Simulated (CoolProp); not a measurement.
20 sccm (0 °C, 1 atm) of nitrogen bubbles through liquid n-dodecane at 349.5 K and leaves saturated at a total pressure of 0.0174 MPa (ideal gas phase). Each further row changes one setting.

Computed with CoolProp (reference Helmholtz-energy equation of state, Lemmon 2004). It is a short technical equation, of lower accuracy than the large ones.

```json
[
 {"case": "as stated", "vapour pressure (kPa)": "0.600", "mole fraction of vapour": "(withheld)", "delivery (mg/min)": "(withheld)", "delivery (sccm)": "(withheld)", "change of delivery for a bath 1 K warmer (%)": "(withheld)"},
 {"case": "bath temperature 354.5 K", "vapour pressure (kPa)": "(withheld)", "mole fraction of vapour": "(withheld)", "delivery (mg/min)": "(withheld)", "delivery (sccm)": "0.951", "change of delivery for a bath 1 K warmer (%)": "5.8"},
 {"case": "total pressure 0.0348 MPa", "vapour pressure (kPa)": "0.600", "mole fraction of vapour": "0.0172", "delivery (mg/min)": "(withheld)", "delivery (sccm)": "0.351", "change of delivery for a bath 1 K warmer (%)": "5.8"}
]
```

Q: What belongs in the gaps?

A: 
- as stated, mole fraction of vapour: 0.0345
- as stated, delivery (mg/min): 5.43
- as stated, delivery (sccm): 0.714
- as stated, change of delivery for a bath 1 K warmer (%): 5.9
- bath temperature 354.5 K, vapour pressure (kPa): 0.789
- bath temperature 354.5 K, mole fraction of vapour: 0.0454
- bath temperature 354.5 K, delivery (mg/min): 7.22
- total pressure 0.0348 MPa, delivery (mg/min): 2.67
